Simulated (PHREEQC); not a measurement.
PHREEQC input (ion-association model, phreeqc.dat):

```
SOLUTION 1
  temp 25
  units mmol/kgw
  pH 7 charge
END
USE solution 1
INCREMENTAL_REACTIONS true
KINETICS 1
  Pyrite
    -m0 0.22
    -parms 1.6 0.67 0.5 -0.11
  -steps 125000 125000 125000 125000 125000 125000 125000 125000 125000 125000 125000 125000 125000 125000 125000 125000
  -cvode true
EQUILIBRIUM_PHASES 1
  Fe(OH)3(a) 0 0
  O2(g) -0.68 10
SELECTED_OUTPUT 1
  -reset false
  -pH true
  -pe true
  -ionic_strength true
  -water true
  -kinetic_reactants Pyrite
  -totals Fe S Fe(2) Fe(3) S(-2) S(6)
  -molalities H+ Fe+2 SO4-2 OH- O2 HSO4- S-2 HS- H2S FeOH+
    Fe(OH)3- FeSO4 FeHSO4+ Fe(HS)2 Fe(HS)3- Fe+3 FeOH+2 Fe(OH)2+ Fe(OH)3 Fe(OH)4-
    Fe(OH)2 Fe2(OH)2+4 Fe3(OH)4+5 FeSO4+ FeHSO4+2 Fe(SO4)2-
  -equilibrium_phases Fe(OH)3(a)
  -saturation_indices Pyrite
PRINT
  -reset false
END
```

Selected output (columns that matter, 15 of 16 rows; time (s) added in front):

```
time (s)	pH	mu	Fe	S	m_H+	m_SO4-2	m_OH-	m_HSO4-	m_Fe+3	m_FeOH+2	m_FeSO4+	si_Pyrite	k_Pyrite	dk_Pyrite
125000	3.2688	0.0017151	0.00028555	0.0005711	0.00056232	0.00049958	1.9689e-11	2.2824e-05	1.4759e-05	0.00014375	4.7742e-05	-225.63	0.21971	-0.00028555
250000	3.0802	0.0029362	0.00054141	0.0010828	0.00087831	0.00083708	1.2925e-11	5.6821e-05	3.8961e-05	0.0002333	0.00018313	-224.67	0.21946	-0.00025586
375000	2.9746	0.0039324	0.00078797	0.0015759	0.0011281	0.0011126	1.0225e-11	9.3935e-05	6.2208e-05	0.00028288	0.00035497	-224.17	0.21921	-0.00024656
500000	2.8998	0.0048064	0.0010287	0.0020574	0.0013474	0.0013552	8.666e-12	0.00013338	8.3556e-05	0.00031237	0.00054256	-223.84	0.21897	-0.00024074
625000	2.8412	0.0056034	0.0012651	0.0025303	0.001549	0.001577	7.6133e-12	0.00017492	0.00010315	0.00033059	0.00073747	-223.59	0.21873	-0.00023641
750000	2.7926	0.0063476	0.0014981	0.0029962	0.001739	0.0017843	6.8394e-12	0.00021845	0.00012125	0.00034196	0.00093568	-223.39	0.2185	-0.00023294
875000	2.7509	0.007053	0.0017281	0.0034563	0.0019206	0.0019807	6.2392e-12	0.00026382	0.00013811	0.00034898	0.0011351	-223.23	0.21827	-0.00023003
1.125e+06	2.6815	0.0083803	0.0021809	0.0043619	0.0022658	0.002349	5.3574e-12	0.00035971	0.00016885	0.00035531	0.0015332	-222.97	0.21782	-0.00022528
1.25e+06	2.6519	0.0090124	0.0024042	0.0048085	0.0024315	0.0025236	5.0209e-12	0.00041001	0.00018302	0.00035617	0.0017308	-222.87	0.2176	-0.00022328
1.375e+06	2.6249	0.0096282	0.0026257	0.0052514	0.0025934	0.0026931	4.7324e-12	0.00046176	0.00019654	0.00035611	0.001927	-222.77	0.21737	-0.00022146
1.5e+06	2.6001	0.01023	0.0028455	0.005691	0.0027519	0.002858	4.4819e-12	0.00051486	0.00020949	0.0003554	0.0021218	-222.68	0.21715	-0.0002198
1.625e+06	2.577	0.010819	0.0030638	0.0061276	0.0029075	0.0030188	4.2619e-12	0.00056923	0.00022195	0.00035425	0.0023151	-222.6	0.21694	-0.00021826
1.75e+06	2.5556	0.011398	0.0032806	0.0065612	0.0030604	0.003176	4.067e-12	0.00062479	0.00023397	0.00035279	0.0025068	-222.53	0.21672	-0.00021683
1.875e+06	2.5355	0.011966	0.0034961	0.0069922	0.0032108	0.0033298	3.8929e-12	0.00068147	0.00024561	0.00035113	0.0026969	-222.46	0.2165	-0.00021549
2e+06	2.5167	0.012526	0.0037104	0.0074207	0.0033589	0.0034805	3.7362e-12	0.00073921	0.0002569	0.00034933	0.0028856	-222.4	0.21629	-0.00021423
```
